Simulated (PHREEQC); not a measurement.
PHREEQC input (ion-association model, phreeqc.dat):

```
SOLUTION 1
  temp 65
  units mol/kgw
  pH 7 charge
  F 0.014
  Cl 0.00065
  Na 0.00065
END
```

Output:

```
Initial solution 1.

-----------------------------Solution composition------------------------------

	Elements           Molality       Moles

	Cl                6.500e-04   6.500e-04
	F                 1.400e-02   1.400e-02
	Na                6.500e-04   6.500e-04

----------------------------Description of solution----------------------------

                                       pH  =   2.707      Charge balance
                                       pe  =   4.000
    Specific Conductance (µS/cm,  65°C)  = 1806
                        Density (g/cm³)  =   0.98069
                               Volume (L)  =   1.02001
                        Activity of water  =   1.000
                 Ionic strength (mol/kgw)  =   2.728e-03
                       Mass of water (kg)  =   1.000e+00
                 Total alkalinity (eq/kg)  =  -1.400e-02
                       Temperature (°C)  =  65.00
                  Electrical balance (eq)  =  -3.396e-18
 Percent error, 100*(Cat-|An|)/(Cat+|An|)  =  -0.00
                               Iterations  =   8
                                  Total H  = 1.110264e+02
                                  Total O  = 5.550622e+01

----------------------------Distribution of species----------------------------

                                               Log       Log       Log    mole V
   Species          Molality    Activity  Molality  Activity     Gamma  cm³/mol

   H+              2.078e-03   1.963e-03    -2.682    -2.707    -0.025      0.00
   OH-             6.815e-11   6.402e-11   -10.167   -10.194    -0.027     -4.05
   H2O             5.551e+01   9.997e-01     1.744    -0.000     0.000     18.37
Cl            6.500e-04
   Cl-             6.500e-04   6.107e-04    -3.187    -3.214    -0.027     17.95
F             1.400e-02
   HF              1.182e-02   1.183e-02    -1.927    -1.927     0.000     13.65
   F-              1.975e-03   1.855e-03    -2.704    -2.732    -0.027     -1.95
   HF2-            1.026e-04   9.643e-05    -3.989    -4.016    -0.027     22.58
   NaF             6.516e-07   6.520e-07    -6.186    -6.186     0.000      8.23
H(0)          3.836e-17
   H2              1.918e-17   1.919e-17   -16.717   -16.717     0.000     28.58
Na            6.500e-04
   Na+             6.493e-04   6.107e-04    -3.188    -3.214    -0.027     -0.15
   NaF             6.516e-07   6.520e-07    -6.186    -6.186     0.000      8.23
   NaOH            3.907e-24   3.909e-24   -23.408   -23.408     0.000     (0)
O(0)          0.000e+00
   O2              0.000e+00   0.000e+00   -47.565   -47.565     0.000     32.59

------------------------------Saturation indices-------------------------------

  Phase               SI** log IAP   log K(338 K,   1 atm)

  H2(g)           -13.58    -16.72   -3.14  H2
  H2O(g)           -0.61     -0.00    0.61  H2O
  Halite           -8.03     -6.43    1.60  NaCl
  O2(g)           -44.49    -47.56   -3.08  O2

**For a gas, SI = log10(fugacity). Fugacity = pressure * phi / 1 atm.
  For ideal gases, phi = 1.
```

No solid was allowed to form. At this temperature some constants are extrapolated from 25 °C, and those without enthalpy data are left unchanged. Rows of some solids may be left out of the saturation table. The pe isn't typed and stays at its default of 4, so the indices of metals, sulfur and redox gases mean little. Solids whose constants lack an enthalpy keep their 25 °C log K in the table.
